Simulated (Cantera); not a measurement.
What does this Cantera script print?

```python
import numpy as np
import cantera as ct

gas_names = """
    C CCL CCL2 CCL3 CCL4 CH CHCL CHCL3 CH2 CH2CL2 CH3 CH3CL CH4 C2 C2CL2 C2CL4 C2CL6 C2H C2HCL
    C2H2,acetylene C2H2,vinylidene C2H3,vinyl C2H4 C2H5 C2H6 C3 C3H3,propargyl C3H4,allene C3H4,propyne
    C3H4,cyclo- C3H5,allyl C3H6,propylene C3H6,cyclo- C3H7,n-propyl C3H7,i-propyl C3H8 C4 C4H2
    C4H4,1,3-cyclo- C4H6,butadiene C4H6,2-butyne C4H6,cyclo- C4H8,1-butene C4H8,cis2-buten
    C4H8,tr2-butene C4H8,isobutene C4H8,cyclo- C4H9,n-butyl C4H9,i-butyl C4H9,s-butyl C4H9,t-butyl
    C4H10,isobutane C4H10,n-butane C5 C5H6,1,3cyclo- C5H8,cyclo- C5H10,1-pentene C5H10,cyclo-
    C5H11,pentyl C5H11,t-pentyl C5H12,n-pentane C5H12,i-pentane CH3C(CH3)2CH3 C6H2 C6H5,phenyl C6H6
    C6H10,cyclo- C6H12,1-hexene C6H12,cyclo- C6H13,n-hexyl C7H7,benzyl C7H8 C7H14,1-heptene
    C7H15,n-heptyl C7H16,n-heptane C8H8,styrene C8H10,ethylbenz C8H16,1-octene C8H17,n-octyl
    C8H18,isooctane C8H18,n-octane C9H19,n-nonyl C10H8,naphthale C10H21,n-decyl C12H9,o-bipheny
    C12H10,bipheny CL CL2 H HCL H2
""".split()
cond_names = """
    C(gr) C6H6(L) C7H8(L) C8H18(L),n-octa
""".split()


def load(file, names, dense=False):
    # The tables refer to 1 bar. Condensed volumes are neglected.
    table = {s.name: s for s in ct.Species.list_from_file(file)}
    out = []
    for n in names:
        d = dict(table[n].input_data)
        d["thermo"] = dict(d["thermo"], **{"reference-pressure": 1e5})
        if dense:
            d["equation-of-state"] = {"model": "constant-volume", "density": "1e6 g/cm^3"}
        out.append(ct.Species.from_dict(d))
    return out


gas = ct.Solution(thermo="ideal-gas", species=load("nasa_gas.yaml", gas_names))
cond = {s.name: ct.Solution(thermo="fixed-stoichiometry", species=[s], name=s.name)
        for s in load("nasa_condensed.yaml", cond_names, dense=True)}
atoms = {
    'CCl4': {'C': 1, 'CL': 4},
    'H2': {'H': 2},
}
top_T = {'C(gr)': 4500}  # K; cautious upper limits of use, not melting points


def equilibrate(T, P, feed):
    n = {}
    for name, mol in feed.items():
        for a, k in atoms[name].items():
            n[a] = n.get(a, 0.0) + k * mol
    gas.TPX = T, P, n
    mass = sum(n.values()) * gas.mean_molecular_weight
    gas.equilibrate("TP")
    valid = [c for c in cond.values() if c.min_temp <= T <= top_T.get(c.name, c.max_temp)]
    mix = ct.Mixture([(gas, mass / gas.mean_molecular_weight)] + [(c, 0.0) for c in valid])
    mix.T, mix.P = T, P
    mix.equilibrate("TP", solver="vcs", rtol=1e-11, max_steps=5000)
    return mix


results = []
feed = {'CCl4': 1, 'H2': 0.42}  # mol
P = 100000  # Pa
for T in [623, 773, 923, 1073, 1223, 1373, 1523, 1673, 1823, 1973, 2123, 2273]:
    mix = equilibrate(T, P, feed)
    results.append((T, P, feed, dict(zip(mix.species_names, mix.species_moles))))
    x = sorted(zip(gas.X, gas.species_names), reverse=True)
    print(f"T = {T:g} K  P = {P:g} Pa  gas = {mix.phase_moles(0):.4g} mol")
    print("   x: " + "  ".join(f"{s} {v:.3e}" for v, s in x if v > 1e-06))
    print("   condensed (mol): " + ("  ".join(f"{mix.phase(i).name} {mix.phase_moles(i):.4g}"
          for i in range(1, mix.n_phases) if mix.phase_moles(i) > 1e-12) or "none"))
```

It prints:

```
T = 623 K  P = 100000 Pa  gas = 1.853 mol
   x: HCL 4.532e-01  CCL4 3.056e-01  CL2 2.411e-01  C2CL6 1.968e-05
   condensed (mol): C(gr) 0.4334
T = 773 K  P = 100000 Pa  gas = 2.292 mol
   x: CL2 5.778e-01  HCL 3.664e-01  CCL4 5.570e-02  CL 3.716e-06  C2CL4 2.732e-06  C2CL6 2.059e-06
   condensed (mol): C(gr) 0.8723
T = 923 K  P = 100000 Pa  gas = 2.403 mol
   x: CL2 6.434e-01  HCL 3.495e-01  CCL4 6.969e-03  CL 8.962e-05  C2CL4 2.854e-06
   condensed (mol): C(gr) 0.9832
T = 1073 K  P = 100000 Pa  gas = 2.418 mol
   x: CL2 6.503e-01  HCL 3.474e-01  CCL4 1.396e-03  CL 8.672e-04  C2CL4 2.635e-06
   condensed (mol): C(gr) 0.9966
T = 1223 K  P = 100000 Pa  gas = 2.425 mol
   x: CL2 6.484e-01  HCL 3.464e-01  CL 4.817e-03  CCL4 4.125e-04  C2CL4 2.465e-06  CCL3 1.573e-06
   condensed (mol): C(gr) 0.999
T = 1373 K  P = 100000 Pa  gas = 2.442 mol
   x: CL2 6.375e-01  HCL 3.440e-01  CL 1.836e-02  CCL4 1.566e-04  CCL3 3.737e-06  C2CL4 2.300e-06  C2CL2 1.209e-06
   condensed (mol): C(gr) 0.9996
T = 1523 K  P = 100000 Pa  gas = 2.486 mol
   x: CL2 6.089e-01  HCL 3.379e-01  CL 5.310e-02  CCL4 6.811e-05  C2CL2 7.269e-06  CCL3 7.150e-06  C2CL4 2.058e-06
   condensed (mol): C(gr) 0.9998
T = 1673 K  P = 100000 Pa  gas = 2.579 mol
   x: CL2 5.508e-01  HCL 3.257e-01  CL 1.234e-01  CCL4 3.058e-05  C2CL2 2.971e-05  CCL3 1.110e-05  CCL2 1.924e-06  C2CL4 1.669e-06
   condensed (mol): C(gr) 0.9997
T = 1823 K  P = 100000 Pa  gas = 2.746 mol
   x: CL2 4.565e-01  HCL 3.059e-01  CL 2.375e-01  C2CL2 8.662e-05  CCL3 1.372e-05  CCL4 1.279e-05  CCL2 6.626e-06  C2CL4 1.143e-06
   condensed (mol): C(gr) 0.9994
T = 1973 K  P = 100000 Pa  gas = 2.996 mol
   x: CL 3.845e-01  CL2 3.349e-01  HCL 2.804e-01  C2CL2 1.843e-04  CCL2 1.630e-05  CCL3 1.311e-05  CCL4 4.543e-06
   condensed (mol): C(gr) 0.9988
T = 2123 K  P = 100000 Pa  gas = 3.295 mol
   x: CL 5.312e-01  HCL 2.549e-01  CL2 2.135e-01  C2CL2 2.925e-04  CCL2 2.943e-05  CCL3 9.566e-06  H 4.533e-06  C2HCL 2.353e-06  H2 1.596e-06  CCL4 1.297e-06
   condensed (mol): C(gr) 0.9979
T = 2273 K  P = 100000 Pa  gas = 3.568 mol
   x: CL 6.434e-01  HCL 2.354e-01  CL2 1.207e-01  C2CL2 3.642e-04  CCL2 4.110e-05  H 1.864e-05  C2HCL 6.785e-06  CCL3 5.553e-06  H2 4.924e-06
   condensed (mol): C(gr) 0.9972
```

Cantera equilibrium calculation (NASA polynomials, part measured and part estimated; ideal gas, pure solids and liquids). Gases not in the tables: chlorinated aromatics.
